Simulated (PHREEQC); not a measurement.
0.033 g of hydrous ferric oxide (600 m²/g; 0.2 weak and 0.005 strong sites per Fe, Dzombak-Morel constants, diffuse double layer) in 1 kg of water with 0.05 mol/kgw of an inert sodium salt and 3.6e-06 mol/kgw NaF, at 25 °C; the pH is set by adding NaOH or the inert anion's acid. Oxygen is held at 0.21 atm. No CO2 enters from the air. No solid was allowed to form.

Base run: PHREEQC, ion-association model, wateq4f.dat. Each further column changes one thing. The table gives F sorbed (%).

```csv
pH,base,background salt from 0.05 to 0.005 mol/kgw,oxide from 0.033 to 0.17 g/kgw,2.6e-05 mol/kgw PbCl2 added
4,41.6,76.4,79.2,41.7
4.5,35.3,66.1,74.4,35.7
5,25.8,50.0,64.6,26.3
5.5,16.2,31.5,50.1,16.9
6,8.7,16.0,33.1,10.3
6.5,4.1,6.8,[?],[?]
7,1.7,2.5,8.3,3.4
7.5,0.7,[?],3.3,1.5
8,0.2,0.3,[?],[?]
8.5,0.1,0.1,0.5,0.2
9,0.0,0.0,0.2,0.1
9.5,0.0,0.0,0.1,0.0
10,0.0,0.0,0.0,0.0
```

Question: Fill in the missing entries.

Answer: 
- 6.5, oxide from 0.033 to 0.17 g/kgw: 18.1
- 6.5, 2.6e-05 mol/kgw PbCl2 added: 6.3
- 7.5, background salt from 0.05 to 0.005 mol/kgw: 0.9
- 8, oxide from 0.033 to 0.17 g/kgw: 1.3
- 8, 2.6e-05 mol/kgw PbCl2 added: 0.6
